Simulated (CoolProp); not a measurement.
The numbers come from the reference Helmholtz-energy equation of state, Akasaka 2012 in CoolProp.

Problem. For CF3OCH3 (HFE-143m), give the phase and the density (kg/m³), speed of sound (m/s), Joule-Thomson coefficient (K/MPa), expansivity (1/kK) at 47.85 °C and 3830 kPa; 65.85 °C and 3830 kPa; 128.85 °C and 3830 kPa.

Solution. 
- 47.85 °C and 3830 kPa: liquid; density 1030, speed of sound 441, Joule-Thomson coefficient 0.0848, expansivity 3.53
- 65.85 °C and 3830 kPa: liquid; density 961, speed of sound 361, Joule-Thomson coefficient 0.357, expansivity 4.60
- 128.85 °C and 3830 kPa: supercritical; density 190, speed of sound 130, Joule-Thomson coefficient 11.9, expansivity 12.4
